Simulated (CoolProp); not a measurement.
Properties of CF3OCH3 (HFE-143m) along the isobar 4870 kPa.

Computed with CoolProp (reference Helmholtz-energy equation of state, Akasaka 2012).

```tsv
T (K)	phase	cv (kJ/(kg K))	Joule-Thomson coefficient (K/MPa)	isothermal compressibility (1/MPa)
271.7	liquid	0.9510	-0.2311	0.002862
283.1	liquid	0.9642	-0.1892	0.003407
294.5	liquid	0.9779	-0.1372	0.004118
305.9	liquid	0.9921	-0.07120	0.005074
317.3	liquid	1.007	0.01499	0.006405
328.7	liquid	1.022	0.1315	0.008351
340.1	liquid	1.039	0.2960	0.01138
351.5	liquid	1.057	0.5433	0.01651
362.9	liquid	1.079	0.9521	0.02652
374.4	liquid	1.108	1.767	0.05220
385.8	supercritical	1.157	4.182	0.1827
397.2	supercritical	1.184	10.48	0.6954
408.6	supercritical	1.145	10.74	0.4796
420	supercritical	1.135	9.598	0.3826
```
